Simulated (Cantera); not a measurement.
**Stirred combustor or abatement burner**

A perfectly stirred reactor is fed with 5.51 % CH4, 19.3 % O2, 72.7 % N2, 2.42 % CO2, equivalence ratio 0.57, at 10.0 bar; it is adiabatic with a 673 K inlet, and is followed from long to short residence time, starting on the burning branch (τ in s: 0.094, 0.034, 0.012, 0.0044, 0.0016, 0.00057, 0.0002, 7.3e-05, 2.6e-05, 9.5e-06).

Computed with Cantera and GRI-Mech 3.0 (53 species, 325 reactions).

```csv
τ (s),T (K),x CH4,x O2,x CH2,x C2H4,x H2O2,x CH2O,x H2
0.094,1867,2.80e-6,0.0831,4.39e-9,3.22e-10,1.28e-7,3.11e-7,1.56e-5
0.034,1866,6.98e-6,0.0831,1.20e-8,1.90e-9,1.46e-7,7.85e-7,2.12e-5
0.012,1864,1.64e-5,0.0832,3.32e-8,9.41e-9,1.88e-7,1.89e-6,3.46e-5
0.0044,1860,3.49e-5,0.0833,8.64e-8,3.55e-8,2.64e-7,4.15e-6,6.23e-5
0.0016,1853,7.27e-5,0.0837,2.18e-7,1.18e-7,3.97e-7,8.96e-6,0.000119
0.00057,1838,0.000157,0.0845,5.38e-7,3.77e-7,6.18e-7,1.99e-5,0.000239
0.00020,1804,0.000384,0.0867,1.26e-6,1.45e-6,1.01e-6,4.88e-5,0.000507
7.3e-5,673,0.0551,0.193,<1e-12,<1e-12,<1e-12,<1e-12,<1e-12
2.6e-5,673,0.0551,0.193,<1e-12,<1e-12,<1e-12,<1e-12,<1e-12
9.5e-6,673,0.0551,0.193,<1e-12,<1e-12,<1e-12,<1e-12,<1e-12
```
x: mole fraction; the columns are a selection and need not sum to one.
